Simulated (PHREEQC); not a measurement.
Part of a PHREEQC output (ion-association model, phreeqc.dat) (species under 1e-09 mol/kgw left out):

```
Initial solution 1.

-----------------------------Solution composition------------------------------

	Elements           Molality       Moles

	Br                2.300e-01   2.300e-01
	K                 2.300e-01   2.300e-01
	Na                8.800e-05   8.800e-05
	S(6)              8.800e-05   8.800e-05

----------------------------Description of solution----------------------------

                                       pH  =   4.165      Charge balance
                                       pe  =   4.000
    Specific Conductance (µS/cm,  66°C)  = 54655
                        Density (g/cm³)  =   0.99877
                               Volume (L)  =   1.02865
                        Activity of water  =   0.992
                 Ionic strength (mol/kgw)  =   2.302e-01
                       Mass of water (kg)  =   1.000e+00
                 Total alkalinity (eq/kg)  =  -8.800e-05
                       Temperature (°C)  =  66.00
                  Electrical balance (eq)  =   4.984e-11
 Percent error, 100*(Cat-|An|)/(Cat+|An|)  =   0.00
                               Iterations  =   8
                                  Total H  = 1.110125e+02
                                  Total O  = 5.550657e+01

----------------------------Distribution of species----------------------------

                                               Log       Log       Log    mole V
   Species          Molality    Activity  Molality  Activity     Gamma  cm³/mol

   H+              8.768e-05   6.832e-05    -4.057    -4.165    -0.108      0.00
   OH-             2.840e-09   1.921e-09    -8.547    -8.716    -0.170     -3.23
   H2O             5.551e+01   9.922e-01     1.744    -0.003     0.000     18.38
Br            2.300e-01
   Br-             2.300e-01   1.523e-01    -0.638    -0.817    -0.179     25.58
K             2.300e-01
   K+              2.300e-01   1.568e-01    -0.638    -0.805    -0.166     10.24
   KSO4-           3.682e-05   2.656e-05    -4.434    -4.576    -0.142     34.80
Na            8.800e-05
   Na+             8.799e-05   6.356e-05    -4.056    -4.197    -0.141      0.37
   NaSO4-          7.133e-09   5.144e-09    -8.147    -8.289    -0.142     15.53
S(6)          8.800e-05
   SO4-2           5.084e-05   1.285e-05    -4.294    -4.891    -0.597     18.31
   KSO4-           3.682e-05   2.656e-05    -4.434    -4.576    -0.142     34.80
   HSO4-           3.271e-07   2.364e-07    -6.485    -6.626    -0.141     41.98
   NaSO4-          7.133e-09   5.144e-09    -8.147    -8.289    -0.142     15.53

------------------------------Saturation indices-------------------------------

  Phase               SI** log IAP   log K(339 K,   1 atm)

  H2(g)           -16.50    -19.64   -3.14  H2
  H2O(g)           -0.59     -0.00    0.59  H2O
  O2(g)           -38.40    -41.48   -3.08  O2

**For a gas, SI = log10(fugacity). Fugacity = pressure * phi / 1 atm.
  For ideal gases, phi = 1.
```

### Question
What share of the S does its main species hold, and what mean charge does dissolved S carry?

### Answer
SO4-2 holds 58 % of the S; over all its species the charge per S is -1.58.

No solid was allowed to form. Species that the database lacks are ignored. Constants without temperature data keep their 25 °C values here. Rows of some solids may be left out of the saturation table. The pe isn't typed and stays at its default of 4, so the indices of metals, sulfur and redox gases mean little. Solids whose constants lack an enthalpy keep their 25 °C log K in the table.
